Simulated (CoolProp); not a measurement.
A single-stage vapour-compression cycle with the fluid: evaporating at 225.15 K (dew point), condensing at 252.15 K (bubble point), superheat 8 K, subcooling 8 K, compressor efficiency 0.8, no pressure losses. The same conditions are run with several fluids, on thermodynamics alone (safety and materials aside).

The numbers come from the reference Helmholtz-energy equation of state of each fluid (R507A: Lemmon 2003; CH3F (R41): Lemmon 2006; CH2F2 (R32): Tillner-Roth 1997; hydrogen chloride: Thol 2018; R1234ze(E): Thol 2016; R22: Kamei 1995) in CoolProp. Blends and air are pseudo-pure fits.

Task: Rank R507A, CH3F (R41), CH2F2 (R32), hydrogen chloride, R1234ze(E), R22 by cooling COP, highest first.

Result: R1234ze(E) (6.36), R507A (6.28), R22 (6.19), CH2F2 (R32) (6.02), CH3F (R41) (5.91), hydrogen chloride (5.81)

```
fluid              pressure ratio  discharge temperature (K)  refrigerating effect (kJ/kg)  volumetric capacity (kJ/m³)
-----------------  --------------  -------------------------  ----------------------------  ---------------------------
R507A                        3.18                      273.9                           180                          911
CH3F (R41)                   2.62                      302.1                           410                         3330
CH2F2 (R32)                  3.21                      309.5                           354                         1200
hydrogen chloride            2.52                      315.6                           373                         4350
R1234ze(E)                   3.94                      272.8                           194                          272
R22                          3.30                      294.7                           222                          726
```
